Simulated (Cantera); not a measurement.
Input: 1 mol Ti(NMe₂)₄, 6.9 mol N₂, 120 mol H₂, at 1850 K and 100000 Pa.

Cantera equilibrium calculation (NASA polynomials, part measured and part estimated; ideal gas, pure solids and liquids). The feed counts by its element totals alone. TiC: taken at fixed stoichiometry. Rates play no part.

| species | before | after |
|---|---|---|
| H₂ | 0.934 | 0.879 |
| N₂ | 0.0622 | 0.0632 |
| CH₄ | 0.000572 | 0.0578 |
| HCN | 0.00188 | 1.76e-6 |
| H | 0.000521 | 3.90e-9 |
| C₂H₂ (acetylene) | 0.000244 | 1.85e-9 |
| HNC | 7.94e-5 | 3.06e-9 |
| NH₃ | 5.94e-6 | 0.000104 |
| C(graphite), mol | 6.57 | 0.322 |
| TiC(s), mol | 1.00 | 0 |
| TiN(s), mol | 0 | 1.00 |
Gas species are given as mole fractions.

Which change was made?
(A) temperature from 1850 K to 1798.15 K
(B) temperature from 1850 K to 1150 K
(C) N₂ from 6.9 to 2.9 mol
(D) temperature from 1850 K to 1023.15 K

D, temperature from 1850 K to 1023.15 K. TiN: taken at fixed stoichiometry
